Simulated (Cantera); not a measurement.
Cantera with NASA thermochemical tables; ideal gases at 1 bar, condensed phases pure. Values are per mole of reaction as written; species without (g) are pure solids or liquids, kept so even where they would boil at 1 bar. NbO: taken at fixed stoichiometry.

2 Nb2O5 + Nb = 5 NbO2(g)

```tsv
T (K)	ΔH° (kJ)	ΔS° (J/K)	ΔG° (kJ)	log10 K
723	[?]	[?]	[?]	[?]
823	2754.8	969.8	1956.7	-124.19
923	2745.1	958.6	1860.3	-105.28
1023	2735.1	948.3	1764.9	-90.12
1123	[?]	[?]	[?]	[?]
1223	2714.4	929.9	1577.2	-67.36
1323	[?]	[?]	[?]	[?]
1423	2693.1	913.8	1392.8	-51.13
1523	[?]	[?]	[?]	[?]
1623	2671.4	899.5	1211.5	-38.99
1723	2660.4	892.9	1121.9	-34.01
```

Problem. Complete the blanks.

Solution. 
- 723, ΔH° (kJ): 2764.2
- 723, ΔS° (J/K): 981.9
- 723, ΔG° (kJ): 2054.2
- 723, log10 K: -148.41
- 1123, ΔH° (kJ): 2724.9
- 1123, ΔS° (J/K): 938.8
- 1123, ΔG° (kJ): 1670.6
- 1123, log10 K: -77.70
- 1323, ΔH° (kJ): 2703.9
- 1323, ΔS° (J/K): 921.6
- 1323, ΔG° (kJ): 1484.6
- 1323, log10 K: -58.61
- 1523, ΔH° (kJ): 2682.3
- 1523, ΔS° (J/K): 906.4
- 1523, ΔG° (kJ): 1301.8
- 1523, log10 K: -44.65
